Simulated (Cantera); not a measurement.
A perfectly stirred reactor is fed with C2H6 : O2 : N2 = 0.0023 : 0.0035 : 1 (molar parts), at 220000 Pa; it is held at 1523 K, and followed from long to short residence time.

Computed with Cantera and GRI-Mech 3.0 (53 species, 325 reactions).

### Question
Predict: x(C2H6) at τ = 1.20 s; x(O2) at τ = 1.20 s; x(C2H2) at τ = 1.20 s; x(CH2) at τ = 1.20 s; x(C2H6) at τ = 60.0 ms; x(O2) at τ = 60.0 ms; x(C2H2) at τ = 60.0 ms; x(CH2) at τ = 60.0 ms.

### Answer
```
Item                       Value
----------------------  --------
x(C2H6) at τ = 1.20 s    3.25e-6
x(O2) at τ = 1.20 s      8.48e-5
x(C2H2) at τ = 1.20 s   0.000542
x(CH2) at τ = 1.20 s     1.42e-8
x(C2H6) at τ = 60.0 ms   1.74e-5
x(O2) at τ = 60.0 ms    0.000309
x(C2H2) at τ = 60.0 ms  0.000602
x(CH2) at τ = 60.0 ms    1.30e-7
```
